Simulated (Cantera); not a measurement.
An isothermal, constant-pressure homogeneous reactor starts with 2.15 % C2H4, 0.341 % O2, 97.5 % N2, equivalence ratio 19, at 1550 K and 100000 Pa.

Computed with Cantera and GRI-Mech 3.0 (53 species, 325 reactions). GRI-Mech 3.0 was tuned for natural gas; its chemistry of ethylene as a main component is partial and can be far from experiment. GRI-Mech 3.0 stops at C3 and has no aromatics, soot or wall deposition, so with more carbon than oxygen in the feed, carbon stays in small species such as C2H2 where larger ones or solid carbon would form.

x: mole fraction; the columns are a selection and need not sum to one.

```csv
t (s),x C2H4,x O2,x N2O,x OH,x CO2,x HCN,x H2O2
6.00e-5,0.0214,0.00341,1.07e-12,1.05e-8,4.92e-10,<1e-12,<1e-12
0.000159,0.0210,0.00335,1.14e-10,1.09e-6,2.11e-7,6.45e-10,3.73e-9
0.000419,0.00976,0.00148,1.36e-9,2.42e-6,8.50e-5,2.60e-6,4.77e-9
0.00111,___,___,1.33e-9,___,___,3.91e-6,___
0.00293,0.000571,0.000288,8.64e-10,1.79e-7,0.000144,4.24e-6,3.06e-10
0.00775,___,___,4.12e-10,___,0.000149,4.33e-6,1.01e-10
0.0205,6.96e-5,4.15e-5,1.31e-10,2.96e-8,0.000150,4.36e-6,2.80e-11
0.0541,6.38e-5,9.27e-6,2.24e-11,1.68e-8,0.000151,4.37e-6,5.16e-12
0.143,6.31e-5,5.21e-7,2.77e-12,1.38e-8,0.000151,4.38e-6,<1e-12
0.378,6.33e-5,3.84e-10,1.29e-12,1.33e-8,0.000150,4.40e-6,<1e-12
1.00,6.40e-5,<1e-12,<1e-12,1.24e-8,0.000144,4.44e-6,<1e-12
```

Complete the blanks.


- 0.00111, x C2H4: 0.00300
- 0.00111, x O2: 0.000630
- 0.00111, x OH: 5.36e-7
- 0.00111, x CO2: 0.000132
- 0.00111, x H2O2: 1.04e-9
- 0.00775, x C2H4: 0.000119
- 0.00775, x O2: 0.000121
- 0.00775, x OH: 6.80e-8
